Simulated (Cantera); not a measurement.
A freely propagating, adiabatic, planar premixed flame of C₂H₆ : O₂ : N₂ : H₂ = 1 : 3.18 : 12 : 0.11 (molar parts), unburnt at 350 K and 1.50 bar; mixture-averaged transport, grid criteria slope 0.08 and curve 0.16, no radiation.

Computed with Cantera and GRI-Mech 3.0 (53 species, 325 reactions). Burning velocities carry a grid error of a few per cent, more on coarse grids.

Question: Predict: laminar burning velocity; thermal thickness; peak x(HCN); peak x(HO₂).

Answer: 
| Property | Value |
|---|---|
| laminar burning velocity | 52.0 cm/s |
| thermal thickness | 0.247 mm |
| peak x(HCN) | 8.05e-6 |
| peak x(HO₂) | 0.000383 |
